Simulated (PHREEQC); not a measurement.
PHREEQC input (ion-association model, phreeqc.dat):

```
SOLUTION 1
  temp 25
  units mol/kgw
  pH 7 charge
  S(6) 0.042
  Al 0.028
  Cl 0.18203
  Cu(2) 0.001
  Na 0.18
END
```

Output:

```
Initial solution 1.

-----------------------------Solution composition------------------------------

	Elements           Molality       Moles

	Al                2.800e-02   2.800e-02
	Cl                1.820e-01   1.820e-01
	Cu(2)             1.000e-03   1.000e-03
	Na                1.800e-01   1.800e-01
	S(6)              4.200e-02   4.200e-02

----------------------------Description of solution----------------------------

                                       pH  =   3.841      Charge balance
                                       pe  =   4.000
    Specific Conductance (µS/cm,  25°C)  = 19782
                        Density (g/cm³)  =   1.00923
                               Volume (L)  =   1.00617
                        Activity of water  =   0.993
                 Ionic strength (mol/kgw)  =   2.607e-01
                       Mass of water (kg)  =   1.000e+00
                 Total alkalinity (eq/kg)  =  -3.000e-05
                       Temperature (°C)  =  25.00
                  Electrical balance (eq)  =  -3.117e-14
 Percent error, 100*(Cat-|An|)/(Cat+|An|)  =  -0.00
                               Iterations  =  12
                                  Total H  = 1.110129e+02
                                  Total O  = 5.567445e+01

----------------------------Distribution of species----------------------------

                                               Log       Log       Log    mole V
   Species          Molality    Activity  Molality  Activity     Gamma  cm³/mol

   H+              1.831e-04   1.442e-04    -3.737    -3.841    -0.104      0.00
   OH-             1.017e-10   6.972e-11    -9.993   -10.157    -0.164     -3.37
   H2O             5.551e+01   9.931e-01     1.744    -0.003     0.000     18.07
Al            2.800e-02
   AlSO4+          1.745e-02   1.240e-02    -1.758    -1.907    -0.148     (0)
   Al+3            7.997e-03   9.311e-04    -2.097    -3.031    -0.934    -40.71
   Al(SO4)2-       2.324e-03   1.651e-03    -2.634    -2.782    -0.148     (0)
   AlOH+2          2.243e-04   6.370e-05    -3.649    -4.196    -0.547    -26.86
   Al(OH)2+        4.711e-06   3.439e-06    -5.327    -5.464    -0.137     (0)
   AlHSO4+2        5.371e-07   1.585e-07    -6.270    -6.800    -0.530     (0)
   Al(OH)3         3.287e-09   3.490e-09    -8.483    -8.457     0.026     (0)
   Al(OH)4-        6.376e-11   4.531e-11   -10.195   -10.344    -0.148     (0)
Cl            1.820e-01
   Cl-             1.819e-01   1.266e-01    -0.740    -0.898    -0.157     18.52
   CuCl+           1.055e-04   7.368e-05    -3.977    -4.133    -0.156      1.24
   CuCl2           4.718e-06   5.010e-06    -5.326    -5.300     0.026     31.02
   CuCl3-          3.222e-09   2.250e-09    -8.492    -8.648    -0.156     (0)
   CuCl4-2         5.263e-12   1.428e-12   -11.279   -11.845    -0.567     (0)
Cu(2)         1.000e-03
   Cu+2            7.147e-04   2.162e-04    -3.146    -3.665    -0.519    -25.67
   CuSO4           1.751e-04   1.859e-04    -3.757    -3.731     0.026     13.09
   CuCl+           1.055e-04   7.368e-05    -3.977    -4.133    -0.156      1.24
   CuCl2           4.718e-06   5.010e-06    -5.326    -5.300     0.026     31.02
   CuOH+           2.132e-08   1.489e-08    -7.671    -7.827    -0.156     (0)
   CuCl3-          3.222e-09   2.250e-09    -8.492    -8.648    -0.156     (0)
   Cu2(OH)2+2      3.289e-10   9.707e-11    -9.483   -10.013    -0.530     (0)
   Cu(OH)2         2.018e-10   2.143e-10    -9.695    -9.669     0.026     (0)
   CuCl4-2         5.263e-12   1.428e-12   -11.279   -11.845    -0.567     (0)
   Cu(OH)3-        1.207e-19   8.896e-20   -18.918   -19.051    -0.133     (0)
   Cu(OH)4-2       4.142e-28   1.223e-28   -27.383   -27.913    -0.530     (0)
H(0)          2.772e-19
   H2              1.386e-19   1.472e-19   -18.858   -18.832     0.026     28.61
Na            1.800e-01
   Na+             1.763e-01   1.297e-01    -0.754    -0.887    -0.133     -0.86
   NaSO4-          3.749e-03   2.737e-03    -2.426    -2.563    -0.137     18.16
   NaOH            8.514e-22   9.041e-22   -21.070   -21.044     0.026     (0)
O(0)          0.000e+00
   O2              0.000e+00   0.000e+00   -54.748   -54.722     0.026     30.40
S(6)          4.200e-02
   AlSO4+          1.745e-02   1.240e-02    -1.758    -1.907    -0.148     (0)
   SO4-2           1.590e-02   4.211e-03    -1.799    -2.376    -0.577     16.32
   NaSO4-          3.749e-03   2.737e-03    -2.426    -2.563    -0.137     18.16
   Al(SO4)2-       2.324e-03   1.651e-03    -2.634    -2.782    -0.148     (0)
   CuSO4           1.751e-04   1.859e-04    -3.757    -3.731     0.026     13.09
   HSO4-           8.009e-05   5.903e-05    -4.096    -4.229    -0.133     40.71
   AlHSO4+2        5.371e-07   1.585e-07    -6.270    -6.800    -0.530     (0)

------------------------------Saturation indices-------------------------------

  Phase               SI** log IAP   log K(298 K,   1 atm)

  Al(OH)3(a)       -2.32      8.48   10.80  Al(OH)3
  Gibbsite          0.37      8.48    8.11  Al(OH)3
  H2(g)           -15.73    -18.83   -3.10  H2
  H2O(g)           -1.51     -0.00    1.50  H2O
  Halite           -3.35     -1.78    1.57  NaCl
  O2(g)           -51.83    -54.72   -2.89  O2

**For a gas, SI = log10(fugacity). Fugacity = pressure * phi / 1 atm.
  For ideal gases, phi = 1.
```

Precipitation was switched off in this run. The solution is supersaturated, for example in Gibbsite (slow to form), so a real one may precipitate; this is no full list. Rows of some solids may be left out of the saturation table. The pe isn't typed and stays at its default of 4, so the indices of metals, sulfur and redox gases mean little. The printed conductance leaves out ions that have no diffusion coefficient in the database.
